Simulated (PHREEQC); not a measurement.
Part of a PHREEQC output (ion-association model, phreeqc.dat) (species under 1e-09 mol/kgw left out):

```
Initial solution 1.

-----------------------------Solution composition------------------------------

	Elements           Molality       Moles

	F                 1.500e-03   1.500e-03
	K                 8.000e-04   8.000e-04
	Na                1.520e-03   1.520e-03
	S(6)              7.600e-04   7.600e-04

----------------------------Description of solution----------------------------

                                       pH  =   3.560      Charge balance
                                       pe  =   4.000
    Specific Conductance (µS/cm,  20°C)  = 350
                        Density (g/cm³)  =   0.99835
                               Volume (L)  =   1.00182
                        Activity of water  =   1.000
                 Ionic strength (mol/kgw)  =   3.342e-03
                       Mass of water (kg)  =   1.000e+00
                 Total alkalinity (eq/kg)  =  -7.000e-04
                       Temperature (°C)  =  20.00
                  Electrical balance (eq)  =   4.190e-12
 Percent error, 100*(Cat-|An|)/(Cat+|An|)  =   0.00
                               Iterations  =   7
                                  Total H  = 1.110131e+02
                                  Total O  = 5.550926e+01

----------------------------Distribution of species----------------------------

                                               Log       Log       Log    mole V
   Species          Molality    Activity  Molality  Activity     Gamma  cm³/mol

   H+              2.919e-04   2.756e-04    -3.535    -3.560    -0.025      0.00
   H2O             5.551e+01   9.999e-01     1.744    -0.000     0.000     18.05
F             1.500e-03
   F-              1.104e-03   1.037e-03    -2.957    -2.984    -0.027     -1.36
   HF              3.917e-04   3.920e-04    -3.407    -3.407     0.000     12.26
   HF2-            1.592e-06   1.495e-06    -5.798    -5.825    -0.027     21.83
   NaF             8.489e-07   8.495e-07    -6.071    -6.071     0.000      7.06
K             8.000e-04
   K+              7.970e-04   7.484e-04    -3.099    -3.126    -0.027      8.86
   KSO4-           2.951e-06   2.776e-06    -5.530    -5.557    -0.027     33.99
Na            1.520e-03
   Na+             1.515e-03   1.424e-03    -2.820    -2.846    -0.027     -1.72
   NaSO4-          4.238e-06   3.987e-06    -5.373    -5.399    -0.027     14.09
   NaF             8.489e-07   8.495e-07    -6.071    -6.071     0.000      7.06
S(6)          7.600e-04
   SO4-2           7.380e-04   5.769e-04    -3.132    -3.239    -0.107     13.89
   HSO4-           1.479e-05   1.389e-05    -4.830    -4.857    -0.027     39.93
   NaSO4-          4.238e-06   3.987e-06    -5.373    -5.399    -0.027     14.09
   KSO4-           2.951e-06   2.776e-06    -5.530    -5.557    -0.027     33.99

------------------------------Saturation indices-------------------------------

  Phase               SI** log IAP   log K(293 K,   1 atm)

  H2(g)           -15.16    -18.25   -3.09  H2
  H2O(g)           -1.63     -0.00    1.63  H2O
  O2(g)           -54.67    -57.53   -2.85  O2

**For a gas, SI = log10(fugacity). Fugacity = pressure * phi / 1 atm.
  For ideal gases, phi = 1.
```

Q: What share of the F does its main species hold, and what mean charge does dissolved F carry?

A: F- holds 74 % of the F; over all its species the charge per F is -0.74.

This is a speciation only: nothing precipitates in the calculation. Rows of some solids may be left out of the saturation table. The pe isn't typed and stays at its default of 4, so the indices of metals, sulfur and redox gases mean little.
